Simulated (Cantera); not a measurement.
## Dilute partial oxidation

An isothermal, constant-pressure homogeneous reactor starts with 1.24 % C2H4, 3.52 % O2, 95.2 % N2, equivalence ratio 1.1, at 1150 K and 2.20 bar.

Computed with Cantera and GRI-Mech 3.0 (53 species, 325 reactions). GRI-Mech 3.0 was tuned for natural gas; its chemistry of ethylene as a main component is partial and can be far from experiment. The temperature is held fixed by assumption; the heat of reaction is taken as removed at once.

```csv
t (s),x C2H4,x O2,x HO2,x CH4,x NO2,x NO
1.00e-5,0.0124,0.0352,<1e-12,<1e-12,<1e-12,<1e-12
5.28e-5,0.0124,0.0352,3.12e-12,<1e-12,<1e-12,<1e-12
0.000278,0.0124,0.0352,3.95e-11,2.23e-12,<1e-12,<1e-12
0.00147,0.0124,0.0352,3.68e-9,4.43e-10,<1e-12,<1e-12
0.00775,2.44e-5,0.00969,1.18e-5,0.000331,3.48e-11,6.81e-9
0.0409,<1e-12,1.69e-6,2.21e-9,2.35e-11,1.50e-12,3.24e-7
0.216,<1e-12,3.13e-8,3.77e-11,1.54e-11,<1e-12,3.16e-7
1.14,<1e-12,1.91e-9,1.50e-12,1.39e-11,<1e-12,2.81e-7
6.00,<1e-12,2.01e-10,<1e-12,1.37e-11,<1e-12,2.22e-7
```
x: mole fraction; the columns are a selection and need not sum to one.

Equilibrium at this temperature and pressure: C2H4 <1e-12, O2 <1e-12, HO2 <1e-12, CH4 2.48e-12, NO2 <1e-12, NO 1.21e-11 (gas phase only).
